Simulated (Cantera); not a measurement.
Input: 1 mol Ti(NMe2)4, 0.66 mol CH4, 8.5 mol H2, at 1875 °C and 0.00100 bar.

These are equilibrium values from Cantera (NASA tables, ideal gas, pure condensed phases), not measurements of a reactor. Candidate condensed phases: C, C6H6, C7H8, C8H18, Ti, TiC, TiN; 93 gas species. The feed counts by its element totals alone. TiC: taken at fixed stoichiometry. Kinetics and transport are ignored.

Base state: H2 0.798, H 0.118, N2 0.0757, HCN 0.00623, C2H2 (acetylene) 0.00153, HNC 0.000455, CN 2.96e-5, Ti 1.09e-5 (mole fractions); condensed: C(graphite) + TiC(s).

**Question.** What changes in the equilibrium state with this change: temperature from 1875 °C to 1825 °C?

**Answer.** 
| species | before | after |
|---|---|---|
| H2 | 0.798 | 0.827 |
| H | 0.118 | 0.0885 |
| N2 | 0.0757 | 0.0774 |
| Ti | 1.09e-5 | 4.65e-6 |
| CN | 2.96e-5 | 1.68e-5 |
| C2H2 (acetylene) | 0.00153 | 0.00118 |
| HNC | 0.000455 | 0.000363 |
| HCN | 0.00623 | 0.00539 |
| C(graphite), mol | 7.41 | 7.46 |
| TiC(s), mol | 1.000 | 1.000 |
